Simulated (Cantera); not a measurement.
# Reactions in the system H-N-O-V

Source: NASA polynomial tables (part measured, part estimated), evaluated in Cantera. Values are per mole of reaction as written; species without (g) are pure solids or liquids, kept so even where they would boil at 1 bar. VN, VO: taken at fixed stoichiometry.

3 OH(g) + 2 VN ⇌ 2 VO + N2O(g) + 3 H(g)

```csv
T (K),ΔH° (kJ),ΔS° (J/K),ΔG° (kJ),log10 K
300,188.3,16.7,183.3,-31.92
748,202.4,44.7,169.0,-11.80
773,203.3,45.9,167.8,-11.34
798,204.2,47.0,166.7,-10.91
823,205.1,48.2,165.5,-10.50
848,206.1,49.3,164.3,-10.12
873,207.0,50.4,163.0,-9.75
898,208.0,51.5,161.7,-9.41
923,208.9,52.5,160.4,-9.08
948,209.9,53.6,159.1,-8.77
```
